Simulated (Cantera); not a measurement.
**Reactions in the system B-Cl-H-N**

Source: NASA polynomial tables (part measured, part estimated), evaluated in Cantera. Values are per mole of reaction as written; species without (g) are pure solids or liquids, kept so even where they would boil at 1 bar.

BCl3(g) + 4 NH3(g) → 3 NH4Cl + BN

| T (K) | ΔH° (kJ) | ΔS° (J/K) | ΔG° (kJ) | log10 K |
|---|---|---|---|---|
| 300 | -607.7 | -761.1 | -379.4 | 66.06 |
| 425 | -595.4 | -727.2 | -286.4 | 35.19 |
| 475 | -578.4 | -689.8 | -250.8 | 27.58 |
| 525 | -575.3 | -683.5 | -216.4 | 21.53 |
| 575 | -571.6 | -676.9 | -182.4 | 16.57 |
| 625 | -567.4 | -669.9 | -148.8 | 12.43 |
